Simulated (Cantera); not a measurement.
A perfectly stirred reactor is fed with CH₄ : O₂ : N₂ : H₂ = 0.0057 : 0.0025 : 1 : 0.0036 (molar parts), equivalence ratio 5.3, at 6.40 bar; it is held at 1300 K, and followed from long to short residence time.

Detailed kinetics in Cantera: GRI-Mech 3.0 (53 species, 325 reactions).

x: mole fraction; the columns are a selection and need not sum to one.

```json
[
 {"τ (s)": "8.5", "x CH₄": "0.00348", "x O₂": "0.000144", "x NO": "1.19e-10", "x CH₂O": "9.42e-7", "x H₂O₂": "1.65e-10", "x CH₂": "8.57e-11", "x NO₂": "<1e-12"},
 {"τ (s)": "4.2", "x CH₄": "0.00357", "x O₂": "0.000224", "x NO": "1.66e-10", "x CH₂O": "1.58e-6", "x H₂O₂": "2.89e-10", "x CH₂": "1.28e-10", "x NO₂": "1.68e-12"},
 {"τ (s)": "2.0", "x CH₄": "0.00366", "x O₂": "0.000345", "x NO": "2.20e-10", "x CH₂O": "2.63e-6", "x H₂O₂": "5.09e-10", "x CH₂": "1.85e-10", "x NO₂": "3.08e-12"},
 {"τ (s)": "1.0", "x CH₄": "0.00377", "x O₂": "0.000505", "x NO": "2.66e-10", "x CH₂O": "4.13e-6", "x H₂O₂": "8.44e-10", "x CH₂": "2.44e-10", "x NO₂": "4.89e-12"},
 {"τ (s)": "0.49", "x CH₄": "0.00393", "x O₂": "0.000735", "x NO": "2.93e-10", "x CH₂O": "6.43e-6", "x H₂O₂": "1.38e-9", "x CH₂": "2.99e-10", "x NO₂": "6.95e-12"},
 {"τ (s)": "0.24", "x CH₄": "0.00417", "x O₂": "…", "x NO": "2.68e-10", "x CH₂O": "…", "x H₂O₂": "…", "x CH₂": "3.22e-10", "x NO₂": "8.17e-12"},
 {"τ (s)": "0.12", "x CH₄": "0.00450", "x O₂": "0.00145", "x NO": "1.83e-10", "x CH₂O": "1.34e-5", "x H₂O₂": "3.13e-9", "x CH₂": "2.86e-10", "x NO₂": "7.06e-12"},
 {"τ (s)": "0.058", "x CH₄": "0.00492", "x O₂": "0.00188", "x NO": "7.78e-11", "x CH₂O": "1.64e-5", "x H₂O₂": "3.99e-9", "x CH₂": "1.90e-10", "x NO₂": "3.73e-12"},
 {"τ (s)": "0.028", "x CH₄": "0.00527", "x O₂": "0.00219", "x NO": "2.22e-11", "x CH₂O": "1.65e-5", "x H₂O₂": "4.29e-9", "x CH₂": "1.01e-10", "x NO₂": "1.22e-12"},
 {"τ (s)": "0.014", "x CH₄": "0.00546", "x O₂": "0.00234", "x NO": "5.92e-12", "x CH₂O": "1.40e-5", "x H₂O₂": "4.18e-9", "x CH₂": "6.09e-11", "x NO₂": "<1e-12"},
 {"τ (s)": "0.0068", "x CH₄": "0.00555", "x O₂": "0.00241", "x NO": "1.53e-12", "x CH₂O": "9.93e-6", "x H₂O₂": "3.88e-9", "x CH₂": "4.40e-11", "x NO₂": "<1e-12"}
]
```

Q: Complete the blanks.

A: 
- 0.24, x O₂: 0.00105
- 0.24, x CH₂O: 9.63e-6
- 0.24, x H₂O₂: 2.17e-9
